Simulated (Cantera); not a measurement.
A perfectly stirred reactor is fed with C2H4 : O2 : N2 = 0.0032 : 0.02 : 1 (molar parts), equivalence ratio 0.48, at 4.93 atm; it is held at 1175 K, and followed from long to short residence time.

Cantera simulation using GRI-Mech 3.0 (53 species, 325 reactions); the numbers are that mechanism's predictions, not measurements. GRI-Mech 3.0 was tuned for natural gas; its chemistry of ethylene as a main component is partial and can be far from experiment.

Q: What does this change do: N2 1 to 0.77 parts?

A: 
```
quantity                 before    after
----------------------  -------  -------
x(C2H4) at τ = 9.60 s   3.30e-6  4.10e-6
x(O2) at τ = 9.60 s      0.0102   0.0132
x(CH3) at τ = 9.60 s    2.39e-8  2.62e-8
x(NO) at τ = 9.60 s     5.60e-8  5.01e-8
x(H2O) at τ = 9.60 s    0.00624  0.00806
x(C2H4) at τ = 89.0 ms  4.68e-5  5.75e-5
x(O2) at τ = 89.0 ms     0.0109   0.0141
x(CH3) at τ = 89.0 ms   5.98e-7  6.60e-7
x(NO) at τ = 89.0 ms    1.28e-8  1.27e-8
x(H2O) at τ = 89.0 ms   0.00609  0.00787
```
